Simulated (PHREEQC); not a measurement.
Part of a PHREEQC output (ion-association model, phreeqc.dat) (species under 1e-09 mol/kgw left out):

```
Initial solution 1.

-----------------------------Solution composition------------------------------

	Elements           Molality       Moles

	Cu(2)             3.700e-04   3.700e-04
	Fe(3)             2.800e-02   2.800e-02
	N(5)              8.400e-02   8.400e-02
	S(6)              2.804e-01   2.804e-01

----------------------------Description of solution----------------------------

                                       pH  =   0.609      Charge balance
                                       pe  =   4.000
    Specific Conductance (µS/cm,  30°C)  = 107467
                        Density (g/cm³)  =   1.01736
                               Volume (L)  =   1.01664
                        Activity of water  =   0.988
                 Ionic strength (mol/kgw)  =   4.120e-01
                       Mass of water (kg)  =   1.000e+00
                 Total alkalinity (eq/kg)  =  -6.160e-01
                       Temperature (°C)  =  30.00
                  Electrical balance (eq)  =   3.469e-17
 Percent error, 100*(Cat-|An|)/(Cat+|An|)  =   0.00
                               Iterations  =  14
                                  Total H  = 1.115725e+02
                                  Total O  = 5.687971e+01

----------------------------Distribution of species----------------------------

                                               Log       Log       Log    mole V
   Species          Molality    Activity  Molality  Activity     Gamma  cm³/mol

   H+              3.199e-01   2.462e-01    -0.495    -0.609    -0.114      0.00
   H2O             5.551e+01   9.884e-01     1.744    -0.005     0.000     18.09
Cu(2)         3.700e-04
   Cu+2            2.831e-04   7.406e-05    -3.548    -4.130    -0.582    -25.53
   CuSO4           8.686e-05   9.550e-05    -4.061    -4.020     0.041     13.67
Fe(3)         2.800e-02
   FeHSO4+2        1.593e-02   4.487e-03    -1.798    -2.348    -0.550     (0)
   FeSO4+          9.828e-03   6.790e-03    -2.008    -2.168    -0.161     (0)
   Fe(SO4)2-       1.269e-03   9.245e-04    -2.897    -3.034    -0.138     (0)
   Fe+3            9.617e-04   9.098e-05    -3.017    -4.041    -1.024     (0)
   FeOH+2          1.382e-05   3.150e-06    -4.859    -5.502    -0.642     (0)
   Fe2(OH)2+4      3.461e-08   2.180e-10    -7.461    -9.662    -2.201     (0)
   Fe(OH)2+        7.198e-09   5.047e-09    -8.143    -8.297    -0.154     (0)
N(5)          8.400e-02
   NO3-            8.400e-02   5.274e-02    -1.076    -1.278    -0.202     30.54
S(6)          2.804e-01
   HSO4-           2.242e-01   1.633e-01    -0.649    -0.787    -0.138     41.14
   SO4-2           2.782e-02   6.105e-03    -1.556    -2.214    -0.659     17.48
   FeHSO4+2        1.593e-02   4.487e-03    -1.798    -2.348    -0.550     (0)
   FeSO4+          9.828e-03   6.790e-03    -2.008    -2.168    -0.161     (0)
   Fe(SO4)2-       1.269e-03   9.245e-04    -2.897    -3.034    -0.138     (0)
   CuSO4           8.686e-05   9.550e-05    -4.061    -4.020     0.041     13.67

------------------------------Saturation indices-------------------------------

  Phase               SI** log IAP   log K(303 K,   1 atm)

  Fe(OH)3(a)       -7.12     -2.23    4.89  Fe(OH)3
  Goethite         -1.05     -2.22   -1.18  FeOOH
  H2(g)            -9.28    -12.39   -3.11  H2
  H2O(g)           -1.38     -0.01    1.38  H2O
  Hematite         -0.06     -4.44   -4.38  Fe2O3
  O2(g)           -63.10    -66.03   -2.93  O2

**For a gas, SI = log10(fugacity). Fugacity = pressure * phi / 1 atm.
  For ideal gases, phi = 1.
```

### Question
What share of the Cu does its main species hold, and what mean charge does dissolved Cu carry?

### Answer
Cu+2 holds 77 % of the Cu; over all its species the charge per Cu is 1.53.

This is a speciation only: nothing precipitates in the calculation. Species that the database lacks are ignored. Rows of some solids may be left out of the saturation table. The pe isn't typed and stays at its default of 4, so the indices of metals, sulfur and redox gases mean little. The printed conductance leaves out ions that have no diffusion coefficient in the database.
